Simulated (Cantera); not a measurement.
What does this Cantera script print?

```python
import numpy as np
import cantera as ct

gas_names = [...]  # 139 gases of nasa_gas.yaml made of C, Cu, H, N, O
cond_names = """
    C(gr) C6H6(L) C7H8(L) C8H18(L),n-octa Cu(cr) Cu(L) CuO(s) CuO2H2(s) Cu2O(s) Cu2O(L) H2O(s) H2O(L)
""".split()


# ... load() reads the species with a 1 bar reference pressure and builds the phases ...
atoms = {
    'Cu': {'Cu': 1},
    'NH3': {'N': 1, 'H': 3},
    'CO': {'C': 1, 'O': 1},
}
top_T = {'C(gr)': 4500, 'CuO(s)': 1390}  # K; cautious upper limits of use, not melting points


# ... equilibrate(T, P, feed) seeds the gas with the atoms and calls Mixture.equilibrate('TP', solver="vcs", rtol=1e-11, max_steps=5000) ...
results = []
feed = {'Cu': 1, 'NH3': 0.4, 'CO': 99}  # mol
P = 370  # Pa
for T in [700, 800, 900, 1000, 1100, 1200, 1300, 1400, 1500, 1600, 1700, 1800, 1900, 2000]:
    mix = equilibrate(T, P, feed)
    results.append((T, P, feed, dict(zip(mix.species_names, mix.species_moles))))

top = {s: max(r[3][s] / sum(r[3][g] for g in gas_names) for r in results) for s in gas_names}
cols = sorted((s for s in top if top[s] > 0.0001), key=lambda s: -top[s])[:7]
seen = [c for c in cond_names if any(r[3].get(c, 0) > 1e-12 for r in results)]
print("log10 of partial pressures in bar; condensed amounts in mol")
print(f"{'T/K':>10s}" + "".join(f"{s[:9]:>10s}" for s in cols + seen))
for T, P, feed, n in results:
    ng = sum(n[g] for g in gas_names)
    print(f"{T:10.4g}" + "".join(f"{np.log10(max(n[s] / ng * P / 1e5, 1e-99)):10.3f}" for s in cols)
          + "".join(f"{n.get(c, 0):10.4g}" for c in seen))
```

Result:

```
log10 of partial pressures in bar; condensed amounts in mol
       T/K        CO       CO2        Cu        H2        N2       H2O         H     C(gr)    Cu(cr)     Cu(L)
       700    -3.078    -2.551   -18.299    -4.539    -4.884    -4.986   -15.867     43.19         1         0
       800    -2.544    -3.093   -15.172    -4.595    -5.044    -5.770   -13.836     17.89         1         0
       900    -2.444    -4.141   -12.744    -4.648    -5.121    -6.707   -12.256     1.917         1         0
      1000    -2.436    -5.119   -10.807    -4.653    -5.129    -7.492   -10.970    0.2057         1         0
      1100    -2.435    -5.925    -9.225    -4.653    -5.130    -8.137    -9.914   0.03223         1         0
      1200    -2.435    -6.594    -7.911    -4.653    -5.130    -8.674    -9.031  0.006897    0.9997         0
      1300    -2.435    -7.157    -6.802    -4.653    -5.130    -9.128    -8.283  0.001826    0.9957         0
      1400    -2.435    -7.636    -5.870    -4.653    -5.130    -9.518    -7.640 0.0004544         0    0.9636
      1500    -2.436    -7.954    -5.085    -4.655    -5.131    -9.760    -7.082         0         0    0.7775
      1600    -2.440    -7.996    -4.436    -4.660    -5.135    -9.738    -6.595         0         0         0
      1700    -2.440    -8.028    -4.436    -4.664    -5.135    -9.718    -6.164         0         0         0
      1800    -2.440    -8.056    -4.435    -4.674    -5.135    -9.708    -5.783         0         0         0
      1900    -2.440    -8.082    -4.436    -4.694    -5.135    -9.712    -5.447         0         0         0
      2000    -2.440    -8.109    -4.436    -4.733    -5.135    -9.740    -5.155         0         0         0
```

Method: chemical equilibrium by Gibbs-energy minimisation in Cantera with the NASA 1993 tables (ideal gas, pure condensed phases).
